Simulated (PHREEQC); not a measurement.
**Buffer**

Solution (93 °C): 0.066 mol NaH2PO4, 0.002 mol NaOH and 0.0023 mol KCl per kg of water. Closed to the air; pH follows from the charge balance.

Equilibrium calculation in PHREEQC: ion-association model, phreeqc.dat.

Each row changes one thing in this solution. No solid was allowed to form.

```csv
case,pH,ionic strength (mol/kgw)
as made,5.24,0.0722
NaH2PO4 replaced by NaHCO3 at the same molality,7.74,0.0663
temperature from 93 to 65 °C,5.30,0.0722
NaH2PO4 left out,9.62,0.00430
KCl replaced by KHCO3 at the same molality,5.53,0.0739
0.11 mol/kgw TMAH added,10.56,0.285
temperature from 93 to 55 °C,5.32,0.0722
NaOH left out,4.55,0.0687
```

(CH3)4N+ isn't in the database: it is added as a free cation with an ion size of 4 Å. Away from 25 °C the constants follow the database's enthalpies or fits; those with neither stay at their 25 °C values.
